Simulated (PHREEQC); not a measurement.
Predominance of Cu at 25 °C: total Cu 0.002 mol/kgw, S(6) 0.0014, in an inert sodium salt; pH is set by adding NaOH or an inert acid, and the ionic strength runs from 0.020 to 0.16 mol/kgw over the map. No CO2 enters from the air. The second axis is pe, inside the stability field of water, with full redox equilibrium. The run lets Tenorite, Brochantite, Antlerite, Covellite, Chalcanthite, CuMetal, Cuprite, Chalcocite precipitate or redissolve, and no other solid.  Each point names the form that holds most of the Cu.

All values are PHREEQC results (ion-association model, wateq4f.dat), not measurements.

Question: At pe = -2.5, how does the predominant form change with pH (grid from 3 to 13, step 1)?

Answer: Chalcocite (solid) at pH 3 to 7; CuMetal (solid) at pH 8 to 10; Cuprite (solid) at pH 11 to 13.

Phases and species missing from the database can't appear, and slow reactions may keep a real system off this map.
